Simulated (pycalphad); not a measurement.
CALPHAD calculation (pycalphad, COST 507 light-alloy database (1999)), 1 atm. The database dates from 1999; later assessments differ in places, in temperatures and in the compounds included.

**Question.** Which phases does V-16 at.% Zr hold at 1652 °C, with what compositions and amounts?

**Answer.** bcc with 3.5 at.% Zr and liquid with 23.0 at.% Zr. The lever rule gives (16 − 3.5)/(23.0 − 3.5) = 0.64 of liquid and 0.36 of bcc.

**Question.** Which phases does V-38 at.% Zr hold at 1145 °C, with what compositions and amounts?

**Answer.** V2ZR with 33.3 at.% Zr and bcc with 86.0 at.% Zr. The lever rule gives (38 − 33.3)/(86.0 − 33.3) = 0.09 of bcc and 0.91 of V2ZR.

**Question.** Which phases does V-60 at.% Zr hold at 860 °C, with what compositions and amounts?

**Answer.** V2ZR with 33.3 at.% Zr and bcc with 91.5 at.% Zr. The lever rule gives (60 − 33.3)/(91.5 − 33.3) = 0.46 of bcc and 0.54 of V2ZR.

**Question.** Which phases does V-21 at.% Zr hold at 1525 °C, with what compositions and amounts?

**Answer.** bcc with 4.2 at.% Zr and liquid with 34.3 at.% Zr. The lever rule gives (21 − 4.2)/(34.3 − 4.2) = 0.56 of liquid and 0.44 of bcc.

Database names, with the compositions (at.%) that they take in these runs: V2ZR: V 67 Zr 33.
